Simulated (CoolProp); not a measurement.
The fluid at 266.96 K and 0.32 MPa is throttled through a valve to 0.134 MPa with no heat exchange. The same conditions are run with several fluids, on thermodynamics alone (safety and materials aside).

The numbers come from the reference Helmholtz-energy equation of state of each fluid (R113: Marx 1992; CF3OCH3 (HFE-143m): Akasaka 2012; c-C4F8 (RC318): Platzer 1990; R236FA: Pan 2012; R21: Platzer 1990) in CoolProp. The equations of Platzer and Polt are older, rougher fits.

```json
[
 {"fluid": "R113", "temperature change (K)": "+0.1", "final phase": "liquid", "final density (kg/m³)": "1640"},
 {"fluid": "CF3OCH3 (HFE-143m)", "temperature change (K)": "-10.8", "final phase": "two-phase, vapour fraction 0.071", "final density (kg/m³)": "88.3"},
 {"fluid": "c-C4F8 (RC318)", "temperature change (K)": "+0.0", "final phase": "liquid", "final density (kg/m³)": "1620"},
 {"fluid": "R236FA", "temperature change (K)": "+0.0", "final phase": "liquid", "final density (kg/m³)": "1460"},
 {"fluid": "R21", "temperature change (K)": "+0.1", "final phase": "liquid", "final density (kg/m³)": "1440"}
]
```
